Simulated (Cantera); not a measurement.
Source: NASA polynomial tables (part measured, part estimated), evaluated in Cantera. Values are per mole of reaction as written; species without (g) are pure solids or liquids, kept so even where they would boil at 1 bar.

**Question.** Between 2648 and 2948 K, where is each reaction favourable under standard conditions?
- 3 TiO2 = 3 Ti + 2 O3(g)
- 2 Ti2O3 + 2 TiCl3(g) + 3 Cl2(g) = 6 TiOCl2(g)
- 3 Ti4O7 + 2 TiCl3(g) = 7 Ti2O3 + 6 Cl(g)

**Answer.** 
- 3 TiO2 = 3 Ti + 2 O3(g): ΔG° is 2085 kJ at 2648 K and 1987 kJ at 2948 K; it stays positive (K < 1). ΔH° is 2958 kJ and ΔS° 329 J/K at 2948 K.
- 2 Ti2O3 + 2 TiCl3(g) + 3 Cl2(g) = 6 TiOCl2(g): ΔG° is -95 kJ at 2648 K and -153 kJ at 2948 K; it stays negative (K > 1). ΔH° is 396 kJ and ΔS° 186 J/K at 2948 K.
- 3 Ti4O7 + 2 TiCl3(g) = 7 Ti2O3 + 6 Cl(g): ΔG° is 285 kJ at 2648 K and 142 kJ at 2948 K; it stays positive (K < 1). ΔH° is 1540 kJ and ΔS° 474 J/K at 2948 K.
